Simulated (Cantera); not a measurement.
Mixture: C2H4 : O2 : N2 = 1 : 1.43 : 5.37 (molar parts), at 5.50 bar, adiabatic and at constant pressure. Ignition delay is the time to a rise of 400 K.

Model: GRI-Mech 3.0 (53 species, 325 reactions), integrated in Cantera. GRI-Mech 3.0 was tuned for natural gas; its chemistry of ethylene as a main component is partial and can be far from experiment. Where the delays flatten at high temperature, the 400 K rule measures the pace of heat release, not the induction time.

Question: Predict: delay at 1123 K; delay at 1323 K; delay at 1523 K; delay at 1723 K; delay at 1923 K; apparent activation energy between 1823 and 2023 K.

Answer: 
```json
{
  "delay at 1123 K": "6.75 ms",
  "delay at 1323 K": "52.0 µs",
  "delay at 1523 K": "5.95 µs",
  "delay at 1723 K": "2.57 µs",
  "delay at 1923 K": "1.53 µs",
  "apparent activation energy between 1823 and 2023 K": "69 kJ/mol"
}
```
